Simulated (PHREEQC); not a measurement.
1.3 mol of Pyrite (FeS2) reacts with 1 kg of water holding 16 mmol/kgw NaCl at 25 °C by the database's rate law, with log area -0.1 (m² per mol), exponents 0.67, 0.5 (O2) and -0.11 (H+). Oxygen is held at 0.21 atm. No CO2 enters from the air. Solids allowed: Fe(OH)3(a), Halite. Others were left out.

The series has 16 steps of time (s), from 43750 to 700000.

Model: ion-association model, phreeqc.dat, run in PHREEQC.

Problem. Which solids form, in which order, and at which step of the series does each first stand?

Solution. Fe(OH)3(a) from the start (pH 4.34), last present at time = 525000 s.

Species that the database lacks are ignored.
